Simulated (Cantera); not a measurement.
Standard-state values (1 bar) from the NASA 1993 polynomials, evaluated with Cantera. Values are per mole of reaction as written; species without (g) are pure solids or liquids, kept so even where they would boil at 1 bar. TiO: taken at fixed stoichiometry.

6 TiOCl2(g) ⇌ 4 TiCl3 + 2 Ti + 3 O2(g), with ΔH° = 386.5 kJ and ΔS° = -689.6 J/K at 300 K.

### Question
How far is the shortcut ΔG° ≈ ΔH°(300 K) − T·ΔS°(300 K) from the full temperature-dependent value at 400, 425, 450, 475, 500 K?

### Answer
```json
[
 {"T (K)": "400", "shortcut (kJ)": "662.4", "full (kJ)": "661.0", "difference (kJ)": "1.4", "difference in log10 K": "-0.18"},
 {"T (K)": "425", "shortcut (kJ)": "679.6", "full (kJ)": "677.5", "difference (kJ)": "2.1", "difference in log10 K": "-0.26"},
 {"T (K)": "450", "shortcut (kJ)": "696.8", "full (kJ)": "693.9", "difference (kJ)": "2.9", "difference in log10 K": "-0.34"},
 {"T (K)": "475", "shortcut (kJ)": "714.1", "full (kJ)": "710.2", "difference (kJ)": "3.9", "difference in log10 K": "-0.42"},
 {"T (K)": "500", "shortcut (kJ)": "731.3", "full (kJ)": "726.4", "difference (kJ)": "4.9", "difference in log10 K": "-0.51"}
]
```
The shortcut ignores the heat-capacity change of the reaction.
